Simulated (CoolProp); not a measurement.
R1234yf at 293.15 K and 0.209 MPa is throttled through a valve to 0.0262 MPa with no heat exchange. Each further row changes one setting.

The numbers come from the reference Helmholtz-energy equation of state, Lemmon 2022 in CoolProp.

| case | temperature change (K) | final density (kg/m³) |
|---|---|---|
| as stated | -3.6 | 1.25 |
| outlet pressure 0.00786 MPa | -4.0 | 0.374 |
| outlet pressure 0.0341 MPa | -3.5 | 1.63 |
